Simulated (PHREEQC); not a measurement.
Part of a PHREEQC output (ion-association model, wateq4f.dat) (species under 1e-09 mol/kgw left out):

```
Initial solution 1.

-----------------------------Solution composition------------------------------

	Elements           Molality       Moles

	Al                9.200e-05   9.200e-05
	Cl                2.900e-03   2.900e-03
	S(6)              1.380e-04   1.380e-04

----------------------------Description of solution----------------------------

                                       pH  =   2.567      Charge balance
                                       pe  =   4.000
                        Activity of water  =   1.000
                 Ionic strength (mol/kgw)  =   3.469e-03
                       Mass of water (kg)  =   1.000e+00
                 Total alkalinity (eq/kg)  =  -2.900e-03
                       Temperature (°C)  =  25.00
                  Electrical balance (eq)  =   6.677e-16
 Percent error, 100*(Cat-|An|)/(Cat+|An|)  =   0.00
                               Iterations  =  12
                                  Total H  = 1.110153e+02
                                  Total O  = 5.550677e+01

----------------------------Distribution of species----------------------------

                                               Log       Log       Log    mole V
   Species          Molality    Activity  Molality  Activity     Gamma  cm³/mol

   H+              2.878e-03   2.713e-03    -2.541    -2.567    -0.026      0.00
   H2O             5.551e+01   9.999e-01     1.744    -0.000     0.000     18.07
Al            9.200e-05
   Al+3            7.919e-05   4.660e-05    -4.101    -4.332    -0.230     (0)
   AlSO4+          1.255e-05   1.178e-05    -4.901    -4.929    -0.028     (0)
   AlOH+2          2.192e-07   1.706e-07    -6.659    -6.768    -0.109     (0)
   Al(SO4)2-       3.174e-08   2.978e-08    -7.498    -7.526    -0.028     (0)
   AlHSO4+2        3.662e-09   2.834e-09    -8.436    -8.548    -0.111     (0)
Cl            2.900e-03
   Cl-             2.900e-03   2.718e-03    -2.538    -2.566    -0.028     (0)
S(6)          1.380e-04
   SO4-2           1.029e-04   7.994e-05    -3.988    -4.097    -0.110     (0)
   HSO4-           2.247e-05   2.109e-05    -4.648    -4.676    -0.028     (0)
   AlSO4+          1.255e-05   1.178e-05    -4.901    -4.929    -0.028     (0)
   Al(SO4)2-       3.174e-08   2.978e-08    -7.498    -7.526    -0.028     (0)
   AlHSO4+2        3.662e-09   2.834e-09    -8.436    -8.548    -0.111     (0)

------------------------------Saturation indices-------------------------------

  Phase               SI** log IAP   log K(298 K,   1 atm)

  Al(OH)3(a)       -7.43      3.37   10.80  Al(OH)3
  Basaluminite    -18.46      4.24   22.70  Al4(OH)10SO4
  Boehmite         -5.22      3.37    8.58  AlOOH
  Diaspore         -3.51      3.37    6.88  AlOOH
  Gibbsite         -4.74      3.37    8.11  Al(OH)3
  H2(g)           -13.13    -16.28   -3.15  H2
  H2O(g)           -1.51     -0.00    1.51  H2O
  Jurbanite        -2.63     -5.86   -3.23  AlOHSO4
  O2(g)           -56.92    -59.81   -2.89  O2

**For a gas, SI = log10(fugacity). Fugacity = pressure * phi / 1 atm.
  For ideal gases, phi = 1.
```

Task: What share of the Al does its main species hold, and what mean charge does dissolved Al carry?

Result: Al+3 holds 86 % of the Al; over all its species the charge per Al is 2.72.

Precipitation was switched off in this run. Complexes and solids missing from the database can't appear. Rows of some solids may be left out of the saturation table. The pe isn't typed and stays at its default of 4, so the indices of metals, sulfur and redox gases mean little.
